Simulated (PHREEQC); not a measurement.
Part of a PHREEQC output (ion-association model, wateq4f.dat) (species under 1e-09 mol/kgw left out):

```
Initial solution 1.

-----------------------------Solution composition------------------------------

	Elements           Molality       Moles

	Al                1.440e-03   1.440e-03
	Fe(3)             1.260e-01   1.260e-01
	S(6)              3.112e-01   3.112e-01

----------------------------Description of solution----------------------------

                                       pH  =   1.159      Charge balance
                                       pe  =   4.000
                        Activity of water  =   0.993
                 Ionic strength (mol/kgw)  =   3.327e-01
                       Mass of water (kg)  =   1.000e+00
                 Total alkalinity (eq/kg)  =  -4.920e-01
                       Temperature (°C)  =  25.00
                  Electrical balance (eq)  =   1.388e-16
 Percent error, 100*(Cat-|An|)/(Cat+|An|)  =   0.00
                               Iterations  =  14
                                  Total H  = 1.112527e+02
                                  Total O  = 5.675101e+01

----------------------------Distribution of species----------------------------

                                               Log       Log       Log    mole V
   Species          Molality    Activity  Molality  Activity     Gamma  cm³/mol

   H+              8.909e-02   6.936e-02    -1.050    -1.159    -0.109      0.00
   H2O             5.551e+01   9.934e-01     1.744    -0.003     0.000     18.07
Al            1.440e-03
   AlSO4+          9.163e-04   6.357e-04    -3.038    -3.197    -0.159     (0)
   Al(SO4)2-       3.530e-04   2.449e-04    -3.452    -3.611    -0.159     (0)
   Al+3            1.571e-04   1.650e-05    -3.804    -4.783    -0.979     (0)
   AlHSO4+2        1.364e-05   3.909e-06    -4.865    -5.408    -0.543     (0)
   AlOH+2          8.958e-09   2.347e-09    -8.048    -8.629    -0.582     (0)
Fe(3)         1.260e-01
   FeSO4+          7.130e-02   5.035e-02    -1.147    -1.298    -0.151     (0)
   FeHSO4+2        3.262e-02   9.352e-03    -1.486    -2.029    -0.543     (0)
   Fe(SO4)2-       1.834e-02   1.342e-02    -1.737    -1.872    -0.136     (0)
   Fe+3            3.589e-03   3.769e-04    -2.445    -3.424    -0.979     (0)
   FeOH+2          1.401e-04   3.486e-05    -3.853    -4.458    -0.604     (0)
   Fe2(OH)2+4      4.844e-06   3.270e-08    -5.315    -7.485    -2.171     (0)
   Fe(OH)2+        2.311e-07   1.653e-07    -6.636    -6.782    -0.145     (0)
   Fe3(OH)4+5      2.783e-09   1.130e-12    -8.556   -11.947    -3.392     (0)
S(6)          3.112e-01
   HSO4-           1.184e-01   8.216e-02    -0.927    -1.085    -0.159     (0)
   FeSO4+          7.130e-02   5.035e-02    -1.147    -1.298    -0.151     (0)
   SO4-2           5.050e-02   1.218e-02    -1.297    -1.914    -0.618     (0)
   FeHSO4+2        3.262e-02   9.352e-03    -1.486    -2.029    -0.543     (0)
   Fe(SO4)2-       1.834e-02   1.342e-02    -1.737    -1.872    -0.136     (0)
   AlSO4+          9.163e-04   6.357e-04    -3.038    -3.197    -0.159     (0)
   Al(SO4)2-       3.530e-04   2.449e-04    -3.452    -3.611    -0.159     (0)
   AlHSO4+2        1.364e-05   3.909e-06    -4.865    -5.408    -0.543     (0)

------------------------------Saturation indices-------------------------------

  Phase               SI** log IAP   log K(298 K,   1 atm)

  Al(OH)3(a)      -12.11     -1.31   10.80  Al(OH)3
  Basaluminite    -32.18     -9.48   22.70  Al4(OH)10SO4
  Boehmite         -9.90     -1.31    8.58  AlOOH
  Diaspore         -8.19     -1.31    6.88  AlOOH
  Fe(OH)3(a)       -4.85      0.04    4.89  Fe(OH)3
  Gibbsite         -9.42     -1.31    8.11  Al(OH)3
  Goethite          1.05      0.05   -1.00  FeOOH
  H2(g)           -10.32    -13.47   -3.15  H2
  H2O(g)           -1.51     -0.00    1.51  H2O
  Hematite          4.11      0.10   -4.01  Fe2O3
  JarositeH        -2.94     -8.33   -5.39  (H3O)Fe3(SO4)2(OH)6
  Jurbanite        -2.31     -5.54   -3.23  AlOHSO4
  Maghemite        -6.29      0.10    6.39  Fe2O3
  O2(g)           -62.56    -65.45   -2.89  O2

**For a gas, SI = log10(fugacity). Fugacity = pressure * phi / 1 atm.
  For ideal gases, phi = 1.
```

Q: What share of the Al does its main species hold, and what mean charge does dissolved Al carry?

A: AlSO4+ holds 64 % of the Al; over all its species the charge per Al is 0.74.

This is a speciation only: nothing precipitates in the calculation. Examples of supersaturated solids here: Hematite (slow to form), Goethite (slow to form). Others may be too. Species that the database lacks are ignored. Rows of some solids may be left out of the saturation table. The pe isn't typed and stays at its default of 4, so the indices of metals, sulfur and redox gases mean little.
